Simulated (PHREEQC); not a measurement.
PHREEQC input (ion-association model, phreeqc.dat):

```
SOLUTION 1
  temp 11
  units mol/kgw
  pH 7 charge
  F 0.1638
  K 0.0018
END
```

Output:

```
Initial solution 1.

-----------------------------Solution composition------------------------------

	Elements           Molality       Moles

	F                 1.638e-01   1.638e-01
	K                 1.800e-03   1.800e-03

----------------------------Description of solution----------------------------

                                       pH  =   1.893      Charge balance
                                       pe  =   4.000
    Specific Conductance (µS/cm,  11°C)  = 3667
                        Density (g/cm³)  =   1.00117
                               Volume (L)  =   1.00217
                        Activity of water  =   0.997
                 Ionic strength (mol/kgw)  =   1.601e-02
                       Mass of water (kg)  =   1.000e+00
                 Total alkalinity (eq/kg)  =  -1.620e-01
                       Temperature (°C)  =  11.00
                  Electrical balance (eq)  =  -7.110e-18
 Percent error, 100*(Cat-|An|)/(Cat+|An|)  =  -0.00
                               Iterations  =   9
                                  Total H  = 1.111744e+02
                                  Total O  = 5.550622e+01

----------------------------Distribution of species----------------------------

                                               Log       Log       Log    mole V
   Species          Molality    Activity  Molality  Activity     Gamma  cm³/mol

   H+              1.421e-02   1.278e-02    -1.847    -1.893    -0.046      0.00
   OH-             2.846e-13   2.507e-13   -12.546   -12.601    -0.055     -4.83
   H2O             5.551e+01   9.970e-01     1.744    -0.001     0.000     18.02
F             1.638e-01
   HF              1.426e-01   1.431e-01    -0.846    -0.844     0.002     11.71
   F-              1.083e-02   9.535e-03    -1.966    -2.021    -0.055     -1.56
   HF2-            5.182e-03   4.580e-03    -2.285    -2.339    -0.054     21.25
H(0)          2.667e-15
   H2              1.333e-15   1.338e-15   -14.875   -14.873     0.002     28.62
K             1.800e-03
   K+              1.800e-03   1.586e-03    -2.745    -2.800    -0.055      8.52
O(0)          0.000e+00
   O2              0.000e+00   0.000e+00   -67.378   -67.377     0.002     29.07

------------------------------Saturation indices-------------------------------

  Phase               SI** log IAP   log K(284 K,   1 atm)

  H2(g)           -11.81    -14.87   -3.06  H2
  H2O(g)           -1.88     -0.00    1.88  H2O
  O2(g)           -64.60    -67.38   -2.78  O2

**For a gas, SI = log10(fugacity). Fugacity = pressure * phi / 1 atm.
  For ideal gases, phi = 1.
```

Precipitation was switched off in this run. Constants without temperature data keep their 25 °C values here. Rows of some solids may be left out of the saturation table. The pe isn't typed and stays at its default of 4, so the indices of metals, sulfur and redox gases mean little. The printed conductance leaves out ions that have no diffusion coefficient in the database. Solids whose constants lack an enthalpy keep their 25 °C log K in the table.
